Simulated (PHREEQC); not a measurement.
Part of a PHREEQC output (ion-association model, phreeqc.dat) (species under 1e-09 mol/kgw left out):

```
Initial solution 1.

-----------------------------Solution composition------------------------------

	Elements           Molality       Moles

	K                 8.100e-01   8.100e-01
	Na                3.400e-04   3.400e-04
	P                 2.700e-01   2.700e-01
	Si                1.700e-04   1.700e-04
	Tma               5.300e-03   5.300e-03

----------------------------Description of solution----------------------------

                                       pH  =  11.936      Charge balance
                                       pe  =   4.000
    Specific Conductance (µS/cm,  35°C)  = 58015
                        Density (g/cm³)  =   1.04657
                               Volume (L)  =   1.01122
                        Activity of water  =   0.981
                 Ionic strength (mol/kgw)  =   1.562e+00
                       Mass of water (kg)  =   1.000e+00
                 Total alkalinity (eq/kg)  =   5.456e-01
                       Temperature (°C)  =  35.00
                  Electrical balance (eq)  =  -3.728e-14
 Percent error, 100*(Cat-|An|)/(Cat+|An|)  =  -0.00
                               Iterations  =  12
                                  Total H  = 1.110728e+02
                                  Total O  = 5.661955e+01

----------------------------Distribution of species----------------------------

                                               Log       Log       Log    mole V
   Species          Molality    Activity  Molality  Activity     Gamma  cm³/mol

   OH-             3.265e-02   1.772e-02    -1.486    -1.752    -0.266     -0.88
   H2O             5.551e+01   9.811e-01     1.744    -0.008     0.000     18.12
K             8.100e-01
   K+              8.054e-01   4.613e-01    -0.094    -0.336    -0.242     10.36
   KHPO4-          4.595e-03   2.892e-03    -2.338    -2.539    -0.201     40.75
Na            3.400e-04
   Na+             3.374e-04   2.597e-04    -3.472    -3.586    -0.114      0.30
   NaHPO4-         2.587e-06   1.628e-06    -5.587    -5.788    -0.201    159.58
P             2.700e-01
   PO4-3           2.428e-01   1.519e-03    -0.615    -2.818    -2.204    -14.64
   HPO4-2          2.263e-02   3.216e-03    -1.645    -2.493    -0.847     11.35
   KHPO4-          4.595e-03   2.892e-03    -2.338    -2.539    -0.201     40.75
   NaHPO4-         2.587e-06   1.628e-06    -5.587    -5.788    -0.201    159.58
   H2PO4-          9.025e-08   5.681e-08    -7.045    -7.246    -0.201     36.25
Si            1.700e-04
   H3SiO4-         1.218e-04   6.932e-05    -3.914    -4.159    -0.245     29.39
   H2SiO4-2        4.791e-05   7.522e-06    -4.320    -5.124    -0.804     (0)
   H4SiO4          2.741e-07   3.928e-07    -6.562    -6.406     0.156     51.34
Tma           5.300e-03
   Tma+            5.300e-03   3.016e-03    -2.276    -2.521    -0.245     (0)

------------------------------Saturation indices-------------------------------

  Phase               SI** log IAP   log K(308 K,   1 atm)

  Chalcedony       -2.95     -6.39   -3.44  SiO2
  H2(g)           -31.94    -35.06   -3.12  H2
  H2O(g)           -1.26     -0.01    1.26  H2O
  O2(g)           -16.19    -19.14   -2.96  O2
  Quartz           -2.55     -6.39   -3.84  SiO2
  SiO2(a)          -3.76     -6.39   -2.63  SiO2

**For a gas, SI = log10(fugacity). Fugacity = pressure * phi / 1 atm.
  For ideal gases, phi = 1.
```

Question: What share of the P does its main species hold, and what mean charge does dissolved P carry?

Answer: PO4-3 holds 90 % of the P; over all its species the charge per P is -2.88.

No solid was allowed to form. Ionic strength above about 0.7 mol/kgw puts this run outside the model's range. Complexes and solids missing from the database can't appear. (CH3)4N+ isn't in the database: it is added as a free cation with an ion size of 4 Å. Rows of some solids may be left out of the saturation table. The pe isn't typed and stays at its default of 4, so the indices of metals, sulfur and redox gases mean little. Solids whose constants lack an enthalpy keep their 25 °C log K in the table.
